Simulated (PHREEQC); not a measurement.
Part of a PHREEQC output (ion-association model, wateq4f.dat) (species under 1e-09 mol/kgw left out):

```
Initial solution 1.

-----------------------------Solution composition------------------------------

	Elements           Molality       Moles

	B                 1.700e-02   1.700e-02
	F                 6.800e-02   6.800e-02

----------------------------Description of solution----------------------------

                                       pH  =   1.848      Charge balance
                                       pe  =   4.000
                        Activity of water  =   0.999
                 Ionic strength (mol/kgw)  =   1.581e-02
                       Mass of water (kg)  =   1.000e+00
                 Total alkalinity (eq/kg)  =  -6.800e-02
                       Temperature (°C)  =  20.00
                  Electrical balance (eq)  =  -1.148e-14
 Percent error, 100*(Cat-|An|)/(Cat+|An|)  =  -0.00
                               Iterations  =  10
                                  Total H  = 1.110409e+02
                                  Total O  = 5.551197e+01

----------------------------Distribution of species----------------------------

                                               Log       Log       Log    mole V
   Species          Molality    Activity  Molality  Activity     Gamma  cm³/mol

   H+              1.581e-02   1.421e-02    -1.801    -1.848    -0.046      0.00
   H2O             5.551e+01   9.993e-01     1.744    -0.000     0.000     18.05
B             1.700e-02
   BF4-            1.456e-02   1.275e-02    -1.837    -1.895    -0.058     (0)
   H3BO3           1.592e-03   1.598e-03    -2.798    -2.797     0.002     (0)
   BF3OH-          7.282e-04   6.376e-04    -3.138    -3.195    -0.058     (0)
   BF2(OH)2-       1.241e-04   1.087e-04    -3.906    -3.964    -0.058     (0)
   BF(OH)3-        2.361e-07   2.068e-07    -6.627    -6.685    -0.058     (0)
F             6.800e-02
   BF4-            1.456e-02   1.275e-02    -1.837    -1.895    -0.058     (0)
   HF              6.658e-03   6.683e-03    -2.177    -2.175     0.002     (0)
   BF3OH-          7.282e-04   6.376e-04    -3.138    -3.195    -0.058     (0)
   F-              3.897e-04   3.429e-04    -3.409    -3.465    -0.056     (0)
   H2F2            1.386e-04   1.391e-04    -3.858    -3.857     0.002     (0)
   BF2(OH)2-       1.241e-04   1.087e-04    -3.906    -3.964    -0.058     (0)
   HF2-            9.581e-06   8.431e-06    -5.019    -5.074    -0.056     (0)
   BF(OH)3-        2.361e-07   2.068e-07    -6.627    -6.685    -0.058     (0)

------------------------------Saturation indices-------------------------------

  Phase               SI** log IAP   log K(293 K,   1 atm)

  H2(g)           -11.70    -14.82   -3.13  H2
  H2O(g)           -1.64     -0.00    1.64  H2O
  O2(g)           -61.52    -64.38   -2.85  O2

**For a gas, SI = log10(fugacity). Fugacity = pressure * phi / 1 atm.
  For ideal gases, phi = 1.
```

Q: What share of the B does its main species hold, and what mean charge does dissolved B carry?

A: BF4- holds 86 % of the B; over all its species the charge per B is -0.91.

This is a speciation only: nothing precipitates in the calculation. Complexes and solids missing from the database can't appear. Real BF4- forms and hydrolyses slowly; the run takes it at equilibrium. Rows of some solids may be left out of the saturation table. The pe isn't typed and stays at its default of 4, so the indices of metals, sulfur and redox gases mean little.
